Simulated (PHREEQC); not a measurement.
0.2 mol of Basaluminite (Al4(OH)10SO4) is brought to equilibrium with 1 kg of water, with rising amounts of TMAH, at 25 °C. Oxygen is held at 0.21 atm. No CO2 enters from the air. The run lets Basaluminite, Boehmite precipitate or redissolve, and no other solid.

Computed with PHREEQC (ion-association model, wateq4f.dat).

```tsv
TMAH added (mol)	pH	dissolved Al (mol/kgw)	dissolved S (mol/kgw)
0	4.13	0.000486	0.000755
0.00208	…	0.000244	0.00143
0.00417	…	0.000175	0.00237
0.00625	…	0.000146	0.00336
0.00833	…	0.000129	0.00437
0.0104	4.57	0.000119	0.00539
0.0125	…	0.000111	0.00643
0.0146	4.63	0.000106	0.00747
0.0167	…	0.000101	0.00851
0.0187	…	9.80e-5	0.00951
0.0208	4.69	9.52e-5	0.0106
0.0229	…	9.29e-5	0.0116
0.025	4.72	9.09e-5	0.0126
```

Question: Some entries are withheld; supply them.

Answer: 
- 0.00208, pH: 4.31
- 0.00417, pH: 4.42
- 0.00625, pH: 4.49
- 0.00833, pH: 4.53
- 0.0125, pH: 4.60
- 0.0167, pH: 4.65
- 0.0187, pH: 4.67
- 0.0229, pH: 4.70

(CH3)4N+ isn't in the database: it is added as a free cation with an ion size of 4 Å.
